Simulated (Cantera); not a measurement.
A perfectly stirred reactor is fed with C2H4 : O2 : N2 = 1 : 3.8 : 14.3 (molar parts), at 4.93 atm; it is adiabatic with a 325 K inlet, and is followed from long to short residence time, starting on the burning branch (τ in s: 0.068, 0.029, 0.012, 0.0052, 0.0022, 0.00095, 0.0004, 0.00017, 7.3e-05, 3.1e-05, 1.3e-05).

Cantera simulation using GRI-Mech 3.0 (53 species, 325 reactions); the numbers are that mechanism's predictions, not measurements. GRI-Mech 3.0 was tuned for natural gas; its chemistry of ethylene as a main component is partial and can be far from experiment.

Question: Predict: blow-out, bracketed by the residence times tried; x(C2H4) at τ = 68.0 ms; x(O2) at τ = 68.0 ms; x(H2) at τ = 68.0 ms; x(CH4) at τ = 68.0 ms; x(CH2) at τ = 68.0 ms; x(C2H4) at τ = 0.950 ms; x(O2) at τ = 0.950 ms; x(H2) at τ = 0.950 ms; x(CH4) at τ = 0.950 ms; x(CH2) at τ = 0.950 ms.

Answer: 
```json
{
 "blow_out_bracketed_by_the_residence_times_tried": "burning at 31.0 µs, out at 13.0 µs",
 "x(C2H4) at τ = 68.0 ms": "9.43e-7",
 "x(O2) at τ = 68.0 ms": "0.0413",
 "x(H2) at τ = 68.0 ms": "0.000259",
 "x(CH4) at τ = 68.0 ms": "2.78e-8",
 "x(CH2) at τ = 68.0 ms": "1.47e-8",
 "x(C2H4) at τ = 0.950 ms": "2.82e-5",
 "x(O2) at τ = 0.950 ms": "0.0443",
 "x(H2) at τ = 0.950 ms": "0.00113",
 "x(CH4) at τ = 0.950 ms": "6.01e-7",
 "x(CH2) at τ = 0.950 ms": "7.38e-7"
}
```
